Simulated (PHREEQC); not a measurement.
Predominance of Ag at 25 °C: total Ag 0.002 mol/kgw, C(4) 0.017, in an inert sodium salt; pH is set by adding NaOH or an inert acid, and the ionic strength runs from 0.067 to 0.23 mol/kgw over the map. No CO2 enters from the air. The second axis is pe, inside the stability field of water, with full redox equilibrium; C(-4) is shut off. The run lets Ag2O, Ag2CO3, AgMetal precipitate or redissolve, and no other solid.  Each point names the form that holds most of the Ag.

The numbers come from PHREEQC with the ion-association model, wateq4f.dat.

Task: Which form predominates at each of these points? (1) pH 5, pe 8 (Eh 0.47 V); (2) pH 1, pe 17 (Eh 1.01 V); (3) pH 2, pe 12.5 (Eh 0.74 V); (4) pH 10, pe -4 (Eh -0.24 V).

Result: (1) AgMetal (solid); (2) Ag+; (3) Ag+; (4) AgMetal (solid).

Phases and species missing from the database can't appear, and slow reactions may keep a real system off this map.
